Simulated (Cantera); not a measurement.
A Cantera script and what it prints.

```python
import numpy as np
import cantera as ct

gas_names = [...]  # 109 gases of nasa_gas.yaml made of C, Cl, H, Si
cond_names = """
    C(gr) C6H6(L) C7H8(L) C8H18(L),n-octa Si(cr) Si(L) SiC(b)
""".split()


# ... load() reads the species with a 1 bar reference pressure and builds the phases ...
atoms = {
    'CCl4': {'C': 1, 'CL': 4},
    'H2': {'H': 2},
    'Si': {'Si': 1},
}
top_T = {'C(gr)': 4500, 'SiC(b)': 3050}  # K; cautious upper limits of use, not melting points


# ... equilibrate(T, P, feed) seeds the gas with the atoms and calls Mixture.equilibrate('TP', solver="vcs", rtol=1e-11, max_steps=5000) ...
results = []
feed = {'CCl4': 1, 'H2': 0.14, 'Si': 0.036}  # mol
P = 43000  # Pa
for T in [823, 898, 973, 1048, 1123, 1198, 1273, 1348, 1423, 1498]:
    mix = equilibrate(T, P, feed)
    results.append((T, P, feed, dict(zip(mix.species_names, mix.species_moles))))

top = {s: max(r[3][s] / sum(r[3][g] for g in gas_names) for r in results) for s in gas_names}
cols = sorted((s for s in top if top[s] > 1e-06), key=lambda s: -top[s])[:9]
seen = [c for c in cond_names if any(r[3].get(c, 0) > 1e-12 for r in results)]
print("log10 of partial pressures in bar; condensed amounts in mol")
print(f"{'T/K':>10s}" + "".join(f"{s[:9]:>10s}" for s in cols + seen))
for T, P, feed, n in results:
    ng = sum(n[g] for g in gas_names)
    print(f"{T:10.4g}" + "".join(f"{np.log10(max(n[s] / ng * P / 1e5, 1e-99)):10.3f}" for s in cols)
          + "".join(f"{n.get(c, 0):10.4g}" for c in seen))
```

Output:

```
log10 of partial pressures in bar; condensed amounts in mol
       T/K       CL2       HCL        CL      CCL4     SiCL4     C2CL2      CCL3     C2CL4     C(gr)
       823    -0.450    -1.234    -5.028    -2.051    -2.124   -11.598    -7.902    -6.016    0.9574
       898    -0.441    -1.239    -4.368    -2.515    -2.130   -10.459    -7.456    -6.035    0.9851
       973    -0.439    -1.241    -3.810    -2.913    -2.132    -9.499    -7.085    -6.057     0.994
      1048    -0.438    -1.242    -3.332    -3.255    -2.133    -8.679    -6.768    -6.077    0.9973
      1123    -0.439    -1.243    -2.918    -3.551    -2.134    -7.969    -6.494    -6.094    0.9986
      1198    -0.440    -1.244    -2.555    -3.811    -2.135    -7.348    -6.256    -6.109    0.9992
      1273    -0.444    -1.245    -2.235    -4.042    -2.136    -6.804    -6.048    -6.125    0.9995
      1348    -0.450    -1.248    -1.952    -4.253    -2.139    -6.322    -5.867    -6.145    0.9997
      1423    -0.460    -1.253    -1.700    -4.449    -2.143    -5.897    -5.713    -6.170    0.9998
      1498    -0.476    -1.260    -1.477    -4.638    -2.150    -5.521    -5.584    -6.206    0.9998
```

Cantera equilibrium calculation (NASA polynomials, part measured and part estimated; ideal gas, pure solids and liquids). Gases not in the tables: chlorinated aromatics.
